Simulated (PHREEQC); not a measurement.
PHREEQC input (ion-association model, wateq4f.dat):

```
SOLUTION_SPECIES
  PO4-3 + 3H+ = H3PO4  # constants of phreeqc.dat
    -log_k 21.721
    -delta_h -10.1 kJ
SOLUTION 1
  temp 25
  units mol/kgw
  pH 7 charge
  P 0.093
  K 0.076
  S(6) 0.16
  Zn 0.16
END
```

Output (species under 1e-08 mol/kgw left out):

```
Initial solution 1.

-----------------------------Solution composition------------------------------

	Elements           Molality       Moles

	K                 7.600e-02   7.600e-02
	P                 9.300e-02   9.300e-02
	S(6)              1.600e-01   1.600e-01
	Zn                1.600e-01   1.600e-01

----------------------------Description of solution----------------------------

                                       pH  =   2.797      Charge balance
                                       pe  =   4.000
                        Activity of water  =   0.993
                 Ionic strength (mol/kgw)  =   3.938e-01
                       Mass of water (kg)  =   1.000e+00
                 Total alkalinity (eq/kg)  =  -1.700e-02
                       Temperature (°C)  =  25.00
                  Electrical balance (eq)  =  -2.835e-16
 Percent error, 100*(Cat-|An|)/(Cat+|An|)  =  -0.00
                               Iterations  =  10
                                  Total H  = 1.112154e+02
                                  Total O  = 5.651822e+01

----------------------------Distribution of species----------------------------

                                               Log       Log       Log    mole V
   Species          Molality    Activity  Molality  Activity     Gamma  cm³/mol

   H+              2.065e-03   1.595e-03    -2.685    -2.797    -0.112      0.00
   H2O             5.551e+01   9.934e-01     1.744    -0.003     0.000     18.07
K             7.600e-02
   K+              7.045e-02   4.655e-02    -1.152    -1.332    -0.180     (0)
   KSO4-           5.546e-03   3.913e-03    -2.256    -2.407    -0.151     (0)
   KHPO4-          2.853e-07   2.013e-07    -6.545    -6.696    -0.151     (0)
P             9.300e-02
   H2PO4-          8.077e-02   5.699e-02    -1.093    -1.244    -0.151     (0)
   H3PO4           1.222e-02   1.338e-02    -1.913    -1.873     0.039     (0)
   HPO4-2          9.470e-06   2.218e-06    -5.024    -5.654    -0.630     (0)
   KHPO4-          2.853e-07   2.013e-07    -6.545    -6.696    -0.151     (0)
S(6)          1.600e-01
   ZnSO4           5.650e-02   6.186e-02    -1.248    -1.209     0.039     (0)
   SO4-2           5.298e-02   1.197e-02    -1.276    -1.922    -0.646     (0)
   Zn(SO4)2-2      2.113e-02   6.016e-03    -1.675    -2.221    -0.546     (0)
   KSO4-           5.546e-03   3.913e-03    -2.256    -2.407    -0.151     (0)
   HSO4-           2.720e-03   1.856e-03    -2.565    -2.731    -0.166     (0)
Zn            1.600e-01
   Zn+2            8.237e-02   2.205e-02    -1.084    -1.657    -0.572     (0)
   ZnSO4           5.650e-02   6.186e-02    -1.248    -1.209     0.039     (0)
   Zn(SO4)2-2      2.113e-02   6.016e-03    -1.675    -2.221    -0.546     (0)
   ZnOH+           2.061e-08   1.506e-08    -7.686    -7.822    -0.136     (0)

------------------------------Saturation indices-------------------------------

  Phase               SI** log IAP   log K(298 K,   1 atm)

  Bianchite        -1.83     -3.60   -1.76  ZnSO4:6H2O
  Goslarite        -1.64     -3.60   -1.96  ZnSO4:7H2O
  H2(g)           -13.59    -16.74   -3.15  H2
  H2O(g)           -1.51     -0.00    1.51  H2O
  O2(g)           -56.00    -58.90   -2.89  O2
  Zincite(c)       -7.21      3.93   11.14  ZnO
  Zincosite        -6.59     -3.58    3.01  ZnSO4
  Zn(OH)2-a        -8.52      3.93   12.45  Zn(OH)2
  Zn(OH)2-b        -7.82      3.93   11.75  Zn(OH)2
  Zn(OH)2-c        -8.27      3.93   12.20  Zn(OH)2
  Zn(OH)2-e        -7.57      3.93   11.50  Zn(OH)2
  Zn(OH)2-g        -7.78      3.93   11.71  Zn(OH)2
  Zn2(OH)2SO4      -7.15      0.35    7.50  Zn2(OH)2SO4
  Zn3(PO4)2:4w     -3.35    -35.39  -32.04  Zn3(PO4)2:4H2O
  Zn3O(SO4)2      -22.24     -3.22   19.02  ZnO:2ZnSO4
  Zn4(OH)6SO4     -20.18      8.22   28.40  Zn4(OH)6SO4
  ZnMetal         -35.41     -9.66   25.76  Zn
  ZnO(a)           -7.38      3.93   11.31  ZnO
  ZnSO4:H2O        -3.01     -3.58   -0.57  ZnSO4:H2O

**For a gas, SI = log10(fugacity). Fugacity = pressure * phi / 1 atm.
  For ideal gases, phi = 1.
```

No solid was allowed to form. H3PO4, which wateq4f.dat lacks, is added to it with the constant of phreeqc.dat. The database has no phosphate complexes of Zn. Rows of some solids may be left out of the saturation table. The pe isn't typed and stays at its default of 4, so the indices of metals, sulfur and redox gases mean little.
